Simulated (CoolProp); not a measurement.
The fluid at 293.15 K and 0.529 MPa is throttled through a valve to 0.359 MPa with no heat exchange. The same conditions are run with several fluids, on thermodynamics alone (safety and materials aside).

Computed with CoolProp (reference Helmholtz-energy equation of state of each fluid (nitrogen: Span 2000; sulfur hexafluoride: Guder 2009; CHF3 (R23): Penoncello 2003; R143a: Lemmon and Jacobsen 2000; R404A: Lemmon 2003)). Blends and air are pseudo-pure fits.

```csv
fluid,temperature change (K),final density (kg/m³)
nitrogen,-0.4,4.13
sulfur hexafluoride,-1.8,22.7
CHF3 (R23),-2.3,?
R143a,?,13.5
R404A,?,15.6
```

Task: Fill in the missing entries.

Result: 
- CHF3 (R23), final density (kg/m³): 10.7
- R143a, temperature change (K): -3.6
- R404A, temperature change (K): -3.3
